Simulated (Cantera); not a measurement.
A closed system holds: 1 mol NaBr, 1.1 mol H2, equilibrated at 2125 K and 5600 Pa.

Equilibrium computed with Cantera from the NASA thermochemical tables; the gas is ideal and each condensed phase is pure. Candidate condensed phases: Br2, Na, NaBr; 9 gas species. Gases not in the tables: NaBr and NaI dimers. The numbers say what is thermodynamically allowed, not how fast it happens.

Base state: H2 0.485, NaBr 0.415, Na 0.0447, HBr 0.0316, Br 0.0131, H 0.0107, NaH 5.76e-5 (mole fractions); condensed: gas only.

Question: What changes in the equilibrium state with this change: temperature from 2125 K to 848 K?

Answer: 
| species | before | after |
|---|---|---|
| H2 | 0.485 | 1.000 |
| NaBr | 0.415 | 3.71e-5 |
| HBr | 0.0316 | 4.63e-8 |
| Na | 0.0447 | 4.63e-8 |
| Br | 0.0131 | <1e-9 |
| H | 0.0107 | <1e-9 |
| NaH | 5.76e-5 | <1e-9 |
| NaBr(s), mol | 0 | 1.000 |
